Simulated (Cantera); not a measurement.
A perfectly stirred reactor is fed with 5.61 % C2H6, 19.8 % O2, 74.6 % N2, at 30000 Pa; it is adiabatic with a 550 K inlet, and is followed from long to short residence time, starting on the burning branch (τ in s: 0.022, 0.0099, 0.0046, 0.0021, 0.00096, 0.00044, 0.0002, 9.3e-05, 4.3e-05, 2e-05, 8.9e-06).

Cantera simulation using GRI-Mech 3.0 (53 species, 325 reactions); the numbers are that mechanism's predictions, not measurements.

**Question.** Predict: blow-out, bracketed by the residence times tried; x(C2H6) at τ = 22.0 ms; x(O2) at τ = 22.0 ms; x(CO) at τ = 22.0 ms; x(H) at τ = 22.0 ms; x(O) at τ = 22.0 ms; x(C2H6) at τ = 0.440 ms; x(O2) at τ = 0.440 ms; x(CO) at τ = 0.440 ms; x(H) at τ = 0.440 ms; x(O) at τ = 0.440 ms.

**Answer.** 
| Quantity | Value |
|---|---|
| blow-out, bracketed by the residence times tried | burning at 0.200 ms, out at 93.0 µs |
| x(C2H6) at τ = 22.0 ms | 1.47e-6 |
| x(O2) at τ = 22.0 ms | 0.0186 |
| x(CO) at τ = 22.0 ms | 0.0288 |
| x(H) at τ = 22.0 ms | 0.00469 |
| x(O) at τ = 22.0 ms | 0.00303 |
| x(C2H6) at τ = 0.440 ms | 6.89e-5 |
| x(O2) at τ = 0.440 ms | 0.0304 |
| x(CO) at τ = 0.440 ms | 0.0438 |
| x(H) at τ = 0.440 ms | 0.0126 |
| x(O) at τ = 0.440 ms | 0.00625 |
